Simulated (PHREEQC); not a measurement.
Part of a PHREEQC output (ion-association model, wateq4f.dat) (species under 1e-09 mol/kgw left out):

```
Initial solution 1.

-----------------------------Solution composition------------------------------

	Elements           Molality       Moles

	B                 7.280e-03   7.280e-03
	Na                1.240e-03   1.240e-03

----------------------------Description of solution----------------------------

                                       pH  =   8.533      Charge balance
                                       pe  =   4.000
                        Activity of water  =   1.000
                 Ionic strength (mol/kgw)  =   1.240e-03
                       Mass of water (kg)  =   1.000e+00
                 Total alkalinity (eq/kg)  =   1.240e-03
                       Temperature (°C)  =  25.00
                  Electrical balance (eq)  =  -3.885e-17
 Percent error, 100*(Cat-|An|)/(Cat+|An|)  =  -0.00
                               Iterations  =   8
                                  Total H  = 1.110330e+02
                                  Total O  = 5.552806e+01

----------------------------Distribution of species----------------------------

                                               Log       Log       Log    mole V
   Species          Molality    Activity  Molality  Activity     Gamma  cm³/mol

   OH-             3.556e-06   3.418e-06    -5.449    -5.466    -0.017     (0)
   H+              3.041e-09   2.929e-09    -8.517    -8.533    -0.016      0.00
   H2O             5.551e+01   9.999e-01     1.744    -0.000     0.000     18.07
B             7.280e-03
   H3BO3           6.044e-03   6.045e-03    -2.219    -2.219     0.000     (0)
   H2BO3-          1.236e-03   1.188e-03    -2.908    -2.925    -0.017     (0)
Na            1.240e-03
   Na+             1.240e-03   1.192e-03    -2.907    -2.924    -0.017     (0)

------------------------------Saturation indices-------------------------------

  Phase               SI** log IAP   log K(298 K,   1 atm)

  H2(g)           -25.07    -28.22   -3.15  H2
  H2O(g)           -1.51     -0.00    1.51  H2O
  O2(g)           -33.05    -35.95   -2.89  O2

**For a gas, SI = log10(fugacity). Fugacity = pressure * phi / 1 atm.
  For ideal gases, phi = 1.
```

Q: What share of the B does its main species hold, and what mean charge does dissolved B carry?

A: H3BO3 holds 83 % of the B; over all its species the charge per B is -0.17.

This is a speciation only: nothing precipitates in the calculation. Complexes and solids missing from the database can't appear. Rows of some solids may be left out of the saturation table. The pe isn't typed and stays at its default of 4, so the indices of metals, sulfur and redox gases mean little.
